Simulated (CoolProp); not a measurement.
The fluid at 293.15 K and 1.31 MPa is throttled through a valve to 0.141 MPa with no heat exchange. The same conditions are run with several fluids, on thermodynamics alone (safety and materials aside).

Values from CoolProp's reference Helmholtz-energy equation of state of each fluid (R1336mzz(E): Akasaka 2023; propane: Lemmon 2009; 1,2-dichloroethane: Thol 2015; R236FA: Pan 2012; 1-butene: Lemmon 2005).

Task: Rank R1336mzz(E), propane, 1,2-dichloroethane, R236FA, 1-butene by temperature change (K), highest first.

Result: 1,2-dichloroethane (+0.5), R1336mzz(E) (-3.7), R236FA (-13.3), 1-butene (-17.5), propane (-54.3)

| fluid | final phase | final density (kg/m³) |
|---|---|---|
| R1336mzz(E) | two-phase, vapour fraction 0.033 | 257 |
| propane | two-phase, vapour fraction 0.320 | 10.1 |
| 1,2-dichloroethane | liquid | 1250 |
| R236FA | two-phase, vapour fraction 0.105 | 87.7 |
| 1-butene | two-phase, vapour fraction 0.104 | 33.2 |
